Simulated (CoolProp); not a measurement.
The fluid at 244.47 K and 0.00795 MPa flows at 0.82 m/s in a round tube of 6 mm bore and 15 µm roughness, fully developed (64/Re and Nu = 3.66 if laminar; Colebrook and Gnielinski if turbulent). The same conditions are run with several fluids, on thermodynamics alone (safety and materials aside).

Model: reference Helmholtz-energy equation of state of each fluid (R245fa: Akasaka 2015; ethane: Bücker 2006; R407C: Lemmon 2003; R1234ze(E): Thol 2016; R404A: Lemmon 2003), in CoolProp. Blends and air are pseudo-pure fits.

Q: Rank R245fa, ethane, R407C, R1234ze(E), R404A by Reynolds number, highest first.

A: R245fa (270), R1234ze(E) (219), R404A (186), R407C (168), ethane (75.0)

```
fluid       Darcy friction factor  pressure drop (Pa/m)  heat-transfer coefficient (W/(m² K))  mass flow (kg/h)
----------  ---------------------  --------------------  ------------------------------------  ----------------
R245fa                      0.237                  7.01                                  6.91            0.0440
ethane                      0.854                  5.63                                  8.97           0.00983
R407C                       0.381                  7.22                                  5.52            0.0282
R1234ze(E)                  0.293                  7.34                                  5.77            0.0374
R404A                       0.345                  7.39                                  5.72            0.0319
```

Transport values come from each fluid's own correlations; those of R245fa, R1234ze(E) are estimates that may be off by 10 % or more.
